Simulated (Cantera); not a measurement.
An adiabatic, constant-volume homogeneous reactor starts with 10.1 % C₂H₄, 18.9 % O₂, 71.0 % N₂, equivalence ratio 1.6, at 1750 K and 0.390 bar.

Cantera simulation using GRI-Mech 3.0 (53 species, 325 reactions); the numbers are that mechanism's predictions, not measurements. GRI-Mech 3.0 was tuned for natural gas; its chemistry of ethylene as a main component is partial and can be far from experiment. Above 3000 K some thermodynamic fits are extrapolated.

Predict: time of steepest temperature rise; temperature at 8.00 s; equilibrium temperature; x(O₂) at 8.00 s; x(H₂O) at 8.00 s; x(H) at 8.00 s.


* **time of steepest temperature rise**: 31.5 µs
* **temperature at 8.00 s**: 3025 K
* **equilibrium temperature**: 3025 K
* **x(O₂) at 8.00 s**: 0.00513 (gas-phase equilibrium 0.00513)
* **x(H₂O) at 8.00 s**: 0.0777 (gas-phase equilibrium 0.0777)
* **x(H) at 8.00 s**: 0.0472 (gas-phase equilibrium 0.0472)
